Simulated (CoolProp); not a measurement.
A single-stage vapour-compression cycle with the fluid: evaporating at 251.15 K (dew point), condensing at 289.15 K (bubble point), superheat 10 K, subcooling 2 K, compressor efficiency 0.9, no pressure losses. The same conditions are run with several fluids, on thermodynamics alone (safety and materials aside).

Values from CoolProp's reference Helmholtz-energy equation of state of each fluid (carbonyl sulfide: Lemmon 2006; R123: Younglove 1994; 1-butene: Lemmon 2005; CH2F2 (R32): Tillner-Roth 1997; n-perfluorobutane: Gao 2022; R143a: Lemmon and Jacobsen 2000).

**Question.** Rank carbonyl sulfide, R123, 1-butene, CH2F2 (R32), n-perfluorobutane, R143a by cooling COP, highest first.

**Answer.** R123 (5.32), 1-butene (5.27), carbonyl sulfide (5.06), R143a (4.93), CH2F2 (R32) (4.90), n-perfluorobutane (4.69)

```
fluid              pressure ratio  discharge temperature (K)  refrigerating effect (kJ/kg)  volumetric capacity (kJ/m³)
-----------------  --------------  -------------------------  ----------------------------  ---------------------------
carbonyl sulfide             3.20                      340.1                           250                         2330
R123                         6.02                      309.0                           161                          122
1-butene                     4.26                      309.1                           342                          476
CH2F2 (R32)                  3.51                      342.0                           294                         2890
n-perfluorobutane            4.72                      289.1                          72.3                          340
R143a                        3.38                      308.8                           164                         2030
```

The compression ends wet for: n-perfluorobutane.
